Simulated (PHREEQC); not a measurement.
Make-up at 25 °C: 0.14 mol/kgw CdCl2, 0.0016 mol/kgw ZnCl2 and 8e-06 mol/kgw Na2SO4. Closed to the air; pH follows from the charge balance.

The numbers come from PHREEQC with the ion-association model, phreeqc.dat.

Question: Give the saturation index SI = log(IAP/K) of Zn(OH)2(e) (Zn(OH)2), Cd(OH)2 (Cd(OH)2), before anything precipitates. Which could form?

Answer: Zn(OH)2(e) -4.23; Cd(OH)2 -5.18. All of them are undersaturated. (pH 5.31.)
